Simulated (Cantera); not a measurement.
Input: 1 mol TiO2, 690 mol H2, 57 mol N2, held at 1330 Pa.

Equilibrium computed with Cantera from the NASA thermochemical tables; the gas is ideal and each condensed phase is pure. Candidate condensed phases: H2O, Ti, TiN, TiO, TiO2, Ti2O3, Ti3O5, Ti4O7; 27 gas species. Kinetics and transport are ignored. All values below are at 1548 K.

Base state: H2 0.923, N2 0.0763, H2O 0.000446, H 0.000256 (mole fractions); condensed: Ti3O5(s).

Task: What changes in the equilibrium state with this change: pressure from 1330 Pa to 100000 Pa?

Result: 
```json
[
 {"species": "H2", "before": "0.923", "after": "0.923"},
 {"species": "N2", "before": "0.0763", "after": "0.0762"},
 {"species": "H2O", "before": "0.000446", "after": "0.000862"},
 {"species": "H", "before": "0.000256", "after": "2.96e-5"},
 {"species": "NH3", "before": "1.76e-7", "after": "1.32e-5"},
 {"species": "Ti3O5(s), mol", "before": "0.333", "after": "0.271"},
 {"species": "TiN(s), mol", "before": "0", "after": "0.186"}
]
```
Mutual solubility and eutectic melting of coexisting phases are not modelled. TiN: taken at fixed stoichiometry.
